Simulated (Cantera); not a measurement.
Input (Python, Cantera) and output of one run.

```python
import numpy as np
import cantera as ct

gas_names = """
    C CCL CCLF3 CCL2 CCL2F2 CCL3 CCL3F CCL4 CF CF2 CF3 CF4 CH CHCL CHCLF2 CHCL2F CHCL3 CHF3 CH2 CH2CLF
    CH2CL2 CH2F2 CH3 CH3CL CH3F CH4 C2 C2CL2 C2CL4 C2CL6 C2F2 C2F4 C2H C2HCL C2HF C2H2,acetylene
    C2H2,vinylidene C2H3,vinyl C2H4 C2H5 C2H6 C3 C3H3,propargyl C3H4,allene C3H4,propyne C3H4,cyclo-
    C3H5,allyl C3H6,propylene C3H6,cyclo- C3H7,n-propyl C3H7,i-propyl C3H8 C4 C4H2 C4H4,1,3-cyclo-
    C4H6,butadiene C4H6,2-butyne C4H6,cyclo- C4H8,1-butene C4H8,cis2-buten C4H8,tr2-butene
    C4H8,isobutene C4H8,cyclo- C4H9,n-butyl C4H9,i-butyl C4H9,s-butyl C4H9,t-butyl C4H10,isobutane
    C4H10,n-butane C5 C5H6,1,3cyclo- C5H8,cyclo- C5H10,1-pentene C5H10,cyclo- C5H11,pentyl
    C5H11,t-pentyl C5H12,n-pentane C5H12,i-pentane CH3C(CH3)2CH3 C6H2 C6H5,phenyl C6H6 C6H10,cyclo-
    C6H12,1-hexene C6H12,cyclo- C6H13,n-hexyl C7H7,benzyl C7H8 C7H14,1-heptene C7H15,n-heptyl
    C7H16,n-heptane C8H8,styrene C8H10,ethylbenz C8H16,1-octene C8H17,n-octyl C8H18,isooctane
    C8H18,n-octane C9H19,n-nonyl C10H8,naphthale C10H21,n-decyl C12H9,o-bipheny C12H10,bipheny CL CLF
    CLF3 CL2 F F2 H HCL HF H2 H2F2 H3F3 H4F4 H5F5 H6F6 H7F7
""".split()
cond_names = """
    C(gr) C6H6(L) C7H8(L) C8H18(L),n-octa
""".split()


def load(file, names, dense=False):
    # The tables refer to 1 bar. Condensed volumes are neglected.
    table = {s.name: s for s in ct.Species.list_from_file(file)}
    out = []
    for n in names:
        d = dict(table[n].input_data)
        d["thermo"] = dict(d["thermo"], **{"reference-pressure": 1e5})
        if dense:
            d["equation-of-state"] = {"model": "constant-volume", "density": "1e6 g/cm^3"}
        out.append(ct.Species.from_dict(d))
    return out


gas = ct.Solution(thermo="ideal-gas", species=load("nasa_gas.yaml", gas_names))
cond = {s.name: ct.Solution(thermo="fixed-stoichiometry", species=[s], name=s.name)
        for s in load("nasa_condensed.yaml", cond_names, dense=True)}
atoms = {
    'CH2F2': {'C': 1, 'H': 2, 'F': 2},
    'HCl': {'H': 1, 'CL': 1},
    'H2': {'H': 2},
}
top_T = {'C(gr)': 4500}  # K; cautious upper limits of use, not melting points


def equilibrate(T, P, feed):
    n = {}
    for name, mol in feed.items():
        for a, k in atoms[name].items():
            n[a] = n.get(a, 0.0) + k * mol
    gas.TPX = T, P, n
    mass = sum(n.values()) * gas.mean_molecular_weight
    gas.equilibrate("TP")
    valid = [c for c in cond.values() if c.min_temp <= T <= top_T.get(c.name, c.max_temp)]
    mix = ct.Mixture([(gas, mass / gas.mean_molecular_weight)] + [(c, 0.0) for c in valid])
    mix.T, mix.P = T, P
    mix.equilibrate("TP", solver="vcs", rtol=1e-11, max_steps=5000)
    return mix


results = []
feed = {'CH2F2': 1, 'HCl': 0.2, 'H2': 2.5}  # mol
P = 3.1  # Pa
for T in [1975, 2050, 2125, 2200, 2275, 2350, 2425, 2500, 2575]:
    mix = equilibrate(T, P, feed)
    results.append((T, P, feed, dict(zip(mix.species_names, mix.species_moles))))
    x = sorted(zip(gas.X, gas.species_names), reverse=True)
    print(f"T = {T:g} K  P = {P:g} Pa  gas = {mix.phase_moles(0):.4g} mol")
    print("   x: " + "  ".join(f"{s} {v:.3e}" for v, s in x if v > 0.0001))
    print("   condensed (mol): " + ("  ".join(f"{mix.phase(i).name} {mix.phase_moles(i):.4g}"
          for i in range(1, mix.n_phases) if mix.phase_moles(i) > 1e-12) or "none"))
```

It prints:

```
T = 1975 K  P = 3.1 Pa  gas = 5.127 mol
   x: H2 4.128e-01  HF 3.900e-01  H 1.579e-01  HCL 3.034e-02  CL 8.671e-03  C2H2,acetylene 2.680e-04
   condensed (mol): C(gr) 0.9972
T = 2050 K  P = 3.1 Pa  gas = 5.383 mol
   x: HF 3.714e-01  H2 3.499e-01  H 2.410e-01  HCL 2.461e-02  CL 1.255e-02  C2H2,acetylene 3.715e-04  F 1.282e-04
   condensed (mol): C(gr) 0.9959
T = 2125 K  P = 3.1 Pa  gas = 5.726 mol
   x: HF 3.490e-01  H 3.414e-01  H2 2.739e-01  HCL 1.825e-02  CL 1.668e-02  C2H2,acetylene 4.590e-04  F 2.884e-04
   condensed (mol): C(gr) 0.9942
T = 2200 K  P = 3.1 Pa  gas = 6.134 mol
   x: H 4.461e-01  HF 3.254e-01  H2 1.945e-01  CL 2.039e-02  HCL 1.222e-02  F 6.423e-04  C2H2,acetylene 4.985e-04
   condensed (mol): C(gr) 0.9915
T = 2275 K  P = 3.1 Pa  gas = 6.546 mol
   x: H 5.382e-01  HF 3.041e-01  H2 1.246e-01  CL 2.313e-02  HCL 7.418e-03  F 1.442e-03  C2H2,acetylene 4.745e-04  C3 3.381e-04  C 1.789e-04
   condensed (mol): C(gr) 0.9843
T = 2350 K  P = 3.1 Pa  gas = 6.901 mol
   x: H 6.055e-01  HF 2.865e-01  H2 7.307e-02  CL 2.480e-02  HCL 4.177e-03  F 3.274e-03  C3 1.332e-03  C 5.980e-04  C2H2,acetylene 4.032e-04  C2H 1.708e-04  C2 1.194e-04
   condensed (mol): C(gr) 0.9581
T = 2425 K  P = 3.1 Pa  gas = 7.196 mol
   x: H 6.462e-01  HF 2.703e-01  H2 4.041e-02  CL 2.555e-02  F 7.387e-03  C3 4.809e-03  HCL 2.245e-03  C 1.854e-03  C2 4.369e-04  C2H2,acetylene 3.155e-04  C2H 3.074e-04  CF 1.900e-04
   condensed (mol): C(gr) 0.8657
T = 2500 K  P = 3.1 Pa  gas = 7.525 mol
   x: H 6.624e-01  HF 2.492e-01  CL 2.541e-02  H2 2.152e-02  C3 1.603e-02  F 1.603e-02  C 5.369e-03  C2 1.477e-03  HCL 1.168e-03  CF 5.235e-04  C2H 5.146e-04  C2H2,acetylene 2.328e-04
   condensed (mol): C(gr) 0.558
T = 2575 K  P = 3.1 Pa  gas = 7.973 mol
   x: H 6.614e-01  HF 2.175e-01  C3 3.400e-02  F 3.215e-02  CL 2.449e-02  C 1.287e-02  H2 1.130e-02  C2 3.607e-03  CF 1.157e-03  C2H 6.322e-04  HCL 5.960e-04  C2H2,acetylene 1.290e-04  C5 1.078e-04
   condensed (mol): none
```

Method: chemical equilibrium by Gibbs-energy minimisation in Cantera with the NASA 1993 tables (ideal gas, pure condensed phases).
